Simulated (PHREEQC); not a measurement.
Part of a PHREEQC output (ion-association model, wateq4f.dat) (species under 1e-09 mol/kgw left out):

```
Initial solution 1.

-----------------------------Solution composition------------------------------

	Elements           Molality       Moles

	C(4)              1.600e-01   1.600e-01
	K                 3.200e-01   3.200e-01
	Si                1.600e-03   1.600e-03

----------------------------Description of solution----------------------------

                                       pH  =  11.440      Charge balance
                                       pe  =   4.000
                        Activity of water  =   0.992
                 Ionic strength (mol/kgw)  =   4.755e-01
                       Mass of water (kg)  =   1.000e+00
                 Total alkalinity (eq/kg)  =   3.200e-01
                       Total CO2 (mol/kg)  =   1.600e-01
                       Temperature (°C)  =  20.00
                  Electrical balance (eq)  =  -1.433e-12
 Percent error, 100*(Cat-|An|)/(Cat+|An|)  =  -0.00
                               Iterations  =   9
                                  Total H  = 1.110246e+02
                                  Total O  = 5.599552e+01

----------------------------Distribution of species----------------------------

                                               Log       Log       Log    mole V
   Species          Molality    Activity  Molality  Activity     Gamma  cm³/mol

   OH-             2.902e-03   1.853e-03    -2.537    -2.732    -0.195     (0)
   H2O             5.551e+01   9.918e-01     1.744    -0.004     0.000     18.05
C(4)          1.600e-01
   CO3-2           1.555e-01   3.659e-02    -0.808    -1.437    -0.628     (0)
   HCO3-           4.532e-03   3.156e-03    -2.344    -2.501    -0.157     (0)
   CO2             2.497e-08   2.786e-08    -7.603    -7.555     0.048     (0)
K             3.200e-01
   K+              3.200e-01   2.078e-01    -0.495    -0.682    -0.188     (0)
Si            1.600e-03
   H3SiO4-         1.517e-03   9.950e-04    -2.819    -3.002    -0.183     (0)
   H2SiO4-2        5.660e-05   1.332e-05    -4.247    -4.876    -0.628     (0)
   H4SiO4          2.630e-05   2.935e-05    -4.580    -4.532     0.048     (0)

------------------------------Saturation indices-------------------------------

  Phase               SI** log IAP   log K(293 K,   1 atm)

  Chalcedony       -0.91     -4.53   -3.61  SiO2
  CO2(g)           -6.15     -7.56   -1.41  CO2
  Cristobalite     -0.87     -4.53   -3.66  SiO2
  H2(g)           -30.88    -34.01   -3.13  H2
  H2O(g)           -1.65     -0.00    1.64  H2O
  O2(g)           -23.16    -26.01   -2.85  O2
  Quartz           -0.47     -4.53   -4.06  SiO2
  Silicagel        -1.45     -4.53   -3.07  SiO2
  SiO2(a)          -1.77     -4.53   -2.75  SiO2

**For a gas, SI = log10(fugacity). Fugacity = pressure * phi / 1 atm.
  For ideal gases, phi = 1.
```

Problem. What share of the C does its main species hold, and what mean charge does dissolved C carry?

Solution. CO3-2 holds 97 % of the C; over all its species the charge per C is -1.97.

Precipitation was switched off in this run. Complexes and solids missing from the database can't appear. Rows of some solids may be left out of the saturation table. The pe isn't typed and stays at its default of 4, so the indices of metals, sulfur and redox gases mean little.
